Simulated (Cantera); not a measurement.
## Dilute partial oxidation

An isothermal, constant-pressure homogeneous reactor starts with C₂H₄ : O₂ : N₂ = 0.0079 : 0.0028 : 1 (molar parts), equivalence ratio 8.5, at 1073 K and 1.00 atm.

Model: GRI-Mech 3.0 (53 species, 325 reactions), integrated in Cantera. GRI-Mech 3.0 was tuned for natural gas; its chemistry of ethylene as a main component is partial and can be far from experiment. GRI-Mech 3.0 stops at C3 and has no aromatics, soot or wall deposition, so with more carbon than oxygen in the feed, carbon stays in small species such as C2H2 where larger ones or solid carbon would form.

| t (s) | x C₂H₄ | x O₂ | x C₂H | x H₂O₂ | x CH₃ | x NO₂ |
|---|---|---|---|---|---|---|
| 0.000300 | 0.00782 | 0.00277 | <1e-12 | <1e-12 | <1e-12 | <1e-12 |
| 0.000902 | 0.00782 | 0.00277 | <1e-12 | <1e-12 | <1e-12 | <1e-12 |
| 0.00271 | 0.00782 | 0.00277 | <1e-12 | <1e-12 | 6.88e-12 | <1e-12 |
| 0.00814 | 0.00782 | 0.00277 | <1e-12 | <1e-12 | 5.14e-9 | <1e-12 |
| 0.0245 | 0.00615 | 0.00133 | 4.48e-11 | 5.89e-7 | 1.06e-5 | 1.12e-11 |
| 0.0735 | 0.00518 | 0.000414 | 1.20e-11 | 3.12e-8 | 4.21e-6 | 5.38e-12 |
| 0.221 | 0.00469 | 9.36e-5 | 2.65e-12 | 1.90e-9 | 1.38e-6 | 1.02e-12 |
| 0.664 | 0.00436 | 1.78e-5 | <1e-12 | 1.67e-10 | 3.75e-7 | <1e-12 |
| 2.00 | 0.00404 | 3.02e-6 | <1e-12 | 1.63e-11 | 1.13e-7 | <1e-12 |
| 6.00 | 0.00367 | 3.11e-7 | <1e-12 | 1.03e-12 | 4.66e-8 | <1e-12 |
x: mole fraction; the columns are a selection and need not sum to one.

Equilibrium at this temperature and pressure: C₂H₄ 0.000194, O₂ <1e-12, C₂H <1e-12, H₂O₂ <1e-12, CH₃ 1.27e-8, NO₂ <1e-12 (gas phase only).
